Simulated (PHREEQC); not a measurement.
PHREEQC input (ion-association model, wateq4f.dat):

```
SOLUTION 1
  temp 25
  units mol/kgw
  pH 7 charge
  F 0.342
  K 0.002
  Cl 0.0088
END
```

Output (species under 1e-12 mol/kgw left out):

```
Initial solution 1.

-----------------------------Solution composition------------------------------

	Elements           Molality       Moles

	Cl                8.800e-03   8.800e-03
	F                 3.420e-01   3.420e-01
	K                 2.000e-03   2.000e-03

----------------------------Description of solution----------------------------

                                       pH  =   1.762      Charge balance
                                       pe  =   4.000
                        Activity of water  =   0.995
                 Ionic strength (mol/kgw)  =   2.153e-02
                       Mass of water (kg)  =   1.000e+00
                 Total alkalinity (eq/kg)  =  -3.488e-01
                       Temperature (°C)  =  25.00
                  Electrical balance (eq)  =  -8.800e-16
 Percent error, 100*(Cat-|An|)/(Cat+|An|)  =  -0.00
                               Iterations  =  10
                                  Total H  = 1.113612e+02
                                  Total O  = 5.550622e+01

----------------------------Distribution of species----------------------------

                                               Log       Log       Log    mole V
   Species          Molality    Activity  Molality  Activity     Gamma  cm³/mol

   H+              1.953e-02   1.732e-02    -1.709    -1.762    -0.052      0.00
   H2O             5.551e+01   9.951e-01     1.744    -0.002     0.000     18.07
Cl            8.800e-03
   Cl-             8.800e-03   7.599e-03    -2.056    -2.119    -0.064     (0)
F             3.420e-01
   HF              1.710e-01   1.719e-01    -0.767    -0.765     0.002     (0)
   H2F2            7.660e-02   7.698e-02    -1.116    -1.114     0.002     (0)
   F-              7.670e-03   6.618e-03    -2.115    -2.179    -0.064     (0)
   HF2-            5.058e-03   4.364e-03    -2.296    -2.360    -0.064     (0)
K             2.000e-03
   K+              2.000e-03   1.727e-03    -2.699    -2.763    -0.064     (0)

------------------------------Saturation indices-------------------------------

  Phase               SI** log IAP   log K(298 K,   1 atm)

  H2(g)           -11.52    -14.67   -3.15  H2
  H2O(g)           -1.51     -0.00    1.51  H2O
  O2(g)           -60.15    -63.04   -2.89  O2

**For a gas, SI = log10(fugacity). Fugacity = pressure * phi / 1 atm.
  For ideal gases, phi = 1.
```

Precipitation was switched off in this run. wateq4f.dat counts part of the HF as a dimer, H2F2, which phreeqc.dat doesn't know; its constant is uncertain. Rows of some solids may be left out of the saturation table. The pe isn't typed and stays at its default of 4, so the indices of metals, sulfur and redox gases mean little.
